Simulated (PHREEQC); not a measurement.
Make-up at 25 °C: 0.21 mol/kgw CuSO4, 0.00077 mol/kgw H2SO4 and 0.0022 mol/kgw FeCl3. Closed to the air; pH follows from the charge balance.

All values are PHREEQC results (ion-association model, wateq4f.dat), not measurements.

Task: Give the saturation index SI = log(IAP/K) of Tenorite (CuO), Fe(OH)3(a) (Fe(OH)3), Hematite (Fe2O3), before anything precipitates. Which could form?

Result: Tenorite -2.47; Fe(OH)3(a) -0.25; Hematite +13.30. Supersaturated: Hematite. (pH 3.36.)
